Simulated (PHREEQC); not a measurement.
# Reverse-osmosis permeate: an equilibrium model

Synthetic water in mmol/kgw, 25 °C, pH 6.26, pe -0.5:

```
constituent           mmol/kgw
--------------------  --------
Na                      0.0213
K                        0.139
Ca                       0.139
Mg                       0.239
Cl                       0.292
S(6)                     0.253
Alkalinity (meq/kgw)     0.126
Fe(2)                   0.0106
Ba                    0.000653
N(-3)                   0.0201
Si                     0.00065
```

Cl is adjusted to close the charge balance.
Valence states are taken as typed.

Equilibrium calculation in PHREEQC: ion-association model, phreeqc.dat.

Each row changes one thing in this solution. Precipitation was switched off in this run.

```csv
case,SO4-2 (mol/kgw),Mg+2 (mol/kgw),CO2 (mol/kgw),Ca+2 (mol/kgw),HCO3- (mol/kgw),Fe+2 (mol/kgw),SI of Siderite (FeCO3),SI of Quartz (SiO2)
as made,0.000239,0.000230,0.000149,0.000135,0.000126,1.02e-5,-2.16,-2.21
pH from 6.26 to 6.56 at the same alkalinity,0.000239,0.000230,7.44e-5,0.000135,0.000126,1.02e-5,-1.87,-2.21
Alkalinity from 0.126 to 0.063 mmol/kgw,0.000239,0.000230,…,0.000135,…,1.02e-5,-2.46,-2.21
all concentrations times 2 at the same typed pH,0.000460,0.000447,0.000291,0.000264,0.000250,1.98e-5,…,-1.91
Mg from 0.239 to 0.478 mmol/kgw,0.000232,0.000461,0.000147,0.000135,0.000126,1.02e-5,-2.18,-2.21
```

### Question
Complete the blanks.

### Answer

- Alkalinity from 0.126 to 0.063 mmol/kgw, CO2 (mol/kgw): 7.48e-5
- Alkalinity from 0.126 to 0.063 mmol/kgw, HCO3- (mol/kgw): 6.32e-5
- all concentrations times 2 at the same typed pH, SI of Siderite (FeCO3): -1.61

Some of these states are supersaturated (in Barite, for instance).
